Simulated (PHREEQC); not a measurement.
Polishing slurry liquid: speciation

Make-up at 20 °C: 36 mmol/kgw KOH and 7.8 mmol/kgw Al(NO3)3. Closed to the air; pH follows from the charge balance.

Computed with PHREEQC (ion-association model, phreeqc.dat).

Give the saturation index SI = log(IAP/K) of Gibbsite (Al(OH)3), Al(OH)3(a) (Al(OH)3), before anything precipitates. Which could form?

Gibbsite +0.85; Al(OH)3(a) -1.89. Supersaturated: Gibbsite. (pH 11.77.)

A positive SI says that a solid can form, not how fast.
